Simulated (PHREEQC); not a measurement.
Solution (25 °C): 0.0023 mol/kgw NaH2PO4 and 0.00094 mol/kgw Na2CO3. Closed to the air; pH follows from the charge balance.

Model: ion-association model, wateq4f.dat, run in PHREEQC.

| quantity | before | after |
|---|---|---|
| pH | 7.06 | 6.74 |
| ionic strength (mol/kgw) | 0.00525 | 0.00486 |
| H2PO4- (mol/kgw) | 0.00121 | 0.00161 |
| HPO4-2 (mol/kgw) | 0.00108 | 0.000684 |
| HCO3- (mol/kgw) | 0.000793 | 0.000680 |
| CO2 (mol/kgw) | 0.000145 | 0.000259 |
| SI of Nahcolite (NaHCO3) | -5.00 | -5.06 |
| SI of Natron (Na2CO3:10H2O) | -9.92 | -10.30 |

Q: Which change was made?
A) Na2CO3 from 0.00094 to 0.0047 mol/kgw
B) Na2CO3 from 0.00094 to 9.4e-05 mol/kgw
C) NaH2PO4 from 0.0023 to 0.0115 mol/kgw
D) NaH2PO4 from 0.0023 to 0.00023 mol/kgw
E) 0.00051 mol/kgw HCl added

A: E, 0.00051 mol/kgw HCl added

This is a speciation only: nothing precipitates in the calculation. H3PO4, which wateq4f.dat lacks, is added to it with the constant of phreeqc.dat.
